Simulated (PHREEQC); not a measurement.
## Hard or scaling water

Dissolve 0.0077 mol/kgw CaSO4, 6.6e-05 mol/kgw NaBF4 and 2.2e-06 mol/kgw H4SiO4 at 85 °C. Closed to the air; pH follows from the charge balance.

Model: ion-association model, wateq4f.dat, run in PHREEQC.

### Question
Give the saturation index SI = log(IAP/K) of SiO2(a) (SiO2), Quartz (SiO2), Fluorite (CaF2), Chalcedony (SiO2), Gypsum (CaSO4:2H2O), before anything precipitates. Which could form?

### Answer
SiO2(a) -3.35; Quartz -2.41; Fluorite +0.11; Chalcedony -2.68; Gypsum -0.34. Supersaturated: Fluorite. (pH 4.25.)

Constants without temperature data keep their 25 °C values here. SiF6-2 is the database's only silicon fluoride. Real BF4- forms and hydrolyses slowly; the run takes it at equilibrium.
